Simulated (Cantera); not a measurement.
Charge: 1 mol FeS2, 330 mol H2.

These are equilibrium values from Cantera (NASA tables, ideal gas, pure condensed phases), not measurements of a reactor. Candidate condensed phases: Fe, FeS, FeS2, S; 8 gas species. Mutual solubility and eutectic melting of coexisting phases are not modelled. FeS: taken at fixed stoichiometry. Rates play no part.

Stable condensed phases, one row left out:

```
T in K \ P in Pa
              10      52     270    1400    7200   37000  190000 1000000
   1775        A       A       A       B       B       B       B       B
   1675        A       A       B       B       B       B       B       B
   1475        B       B       B       B       B       B       B       B
   1375        B       B       B       B       B       B       B       B
   1275        B       B       B       B       B       B       B       B
   1175        C       C       C       C       C       C       C       C
   1075        D       D       D       D       D       D       D       D
    975        D       D       D       D       D       D       D       D
```

A: gas only; B: Fe; C: Fe + FeS; D: FeS.

**Question.** Give the row for 1575 K.

**Answer.** 10: gas only; 52: Fe; 270: Fe; 1400: Fe; 7200: Fe; 37000: Fe; 190000: Fe; 1000000: Fe.
